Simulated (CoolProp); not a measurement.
A single-stage vapour-compression cycle with the fluid: evaporating at 320.15 K (dew point), condensing at 388.15 K (bubble point), superheat 8 K, subcooling 2 K, compressor efficiency 0.65, no pressure losses. The same conditions are run with several fluids, on thermodynamics alone (safety and materials aside).

The numbers come from the reference Helmholtz-energy equation of state of each fluid (propyne: Polt 1992; cyclopropane: Polt 1992; R365MFC: Lemmon 2016; acetone: Lemmon 2006; isohexane: Lemmon 2006; R21: Platzer 1990) in CoolProp. The equations of Platzer and Polt are older, rougher fits.

### Question
Rank propyne, cyclopropane, R365MFC, acetone, isohexane, R21 by cooling COP, highest first.

### Answer
acetone (2.48), R21 (2.30), isohexane (2.04), R365MFC (1.92), propyne (1.80), cyclopropane (1.67)

| fluid | pressure ratio | discharge temperature (K) | refrigerating effect (kJ/kg) | volumetric capacity (kJ/m³) |
|---|---|---|---|---|
| propyne | 4.17 | 428.0 | 234 | 4250 |
| cyclopropane | 3.75 | 419.7 | 183 | 4270 |
| R365MFC | 6.45 | 388.1 | 93.6 | 687 |
| acetone | 7.32 | 433.6 | 370 | 603 |
| isohexane | 6.74 | 388.2 | 180 | 384 |
| R21 | 4.92 | 439.7 | 147 | 2180 |

The compression ends wet for: R365MFC; isohexane.
